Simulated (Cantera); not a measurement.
A closed system holds: 1 mol CCl₄, 0.35 mol H₂, equilibrated at 2323.15 K and 0.133 bar.

Cantera equilibrium calculation (NASA polynomials, part measured and part estimated; ideal gas, pure solids and liquids). Candidate condensed phases: C, C₆H₆, C₇H₈, C₈H₁₈; 91 gas species. Equilibrium is a limit: real reactors are often held back by kinetics, nucleation or transport.

Base state: Cl 0.803, HCl 0.178, Cl₂ 0.0187, H 0.000142, C₂Cl₂ 7.18e-5, H₂ 2.26e-5 (mole fractions); condensed: C(graphite).

### Question
What changes in the equilibrium state with this change: H₂ from 0.35 to 2.2 mol?

### Answer
```csv
species,before,after
HCl,0.178,0.850
H₂,2.26e-5,0.0748
Cl,0.803,0.0666
Cl₂,0.0187,0.000129
C₂H₂ (acetylene),1.10e-7,0.000363
C₂Cl₂,7.18e-5,4.95e-7
H,0.000142,0.00816
"C(graphite), mol",0.999,0.996
```
